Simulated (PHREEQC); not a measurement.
Predominance of Ca at 10 °C: total Ca 4e-05 mol/kgw, in an inert sodium salt; pH is set by adding NaOH or an inert acid, and the ionic strength runs from 0.0013 to 0.43 mol/kgw over the map. No CO2 enters from the air. The second axis is log10 of total F in mol/kgw; Ca is present as Ca, under 0.21 atm of O2. The run lets Fluorite, Portlandite precipitate or redissolve, and no other solid.  Each point names the form that holds most of the Ca.

All values are PHREEQC results (ion-association model, wateq4f.dat), not measurements.

```
log total F | pH from 1 to 13 in steps of 0.75
    -1 | 1 2 2 2 2 2 2 2 2 2 2 2 2 2 2 2 2
 -1.33 | 1 2 2 2 2 2 2 2 2 2 2 2 2 2 2 2 2
 -1.67 | 1 1 2 2 2 2 2 2 2 2 2 2 2 2 2 2 2
    -2 | 1 1 2 2 2 2 2 2 2 2 2 2 2 2 2 2 2
 -2.33 | 1 1 1 2 2 2 2 2 2 2 2 2 2 2 2 2 2
 -2.67 | 1 1 1 2 2 2 2 2 2 2 2 2 2 2 2 2 2
    -3 | 1 1 1 1 1 1 1 1 1 1 1 1 1 1 1 1 1
 -3.33 | 1 1 1 1 1 1 1 1 1 1 1 1 1 1 1 1 3
 -3.67 | 1 1 1 1 1 1 1 1 1 1 1 1 1 1 1 1 3
    -4 | 1 1 1 1 1 1 1 1 1 1 1 1 1 1 1 1 3
 -4.33 | 1 1 1 1 1 1 1 1 1 1 1 1 1 1 1 1 3
 -4.67 | 1 1 1 1 1 1 1 1 1 1 1 1 1 1 1 1 3
    -5 | 1 1 1 1 1 1 1 1 1 1 1 1 1 1 1 1 3
```

Key: 1 = Ca+2, 2 = Fluorite (solid), 3 = CaOH+.

Phases and species missing from the database can't appear, and slow reactions may keep a real system off this map. Constants without temperature data keep their 25 °C values here.
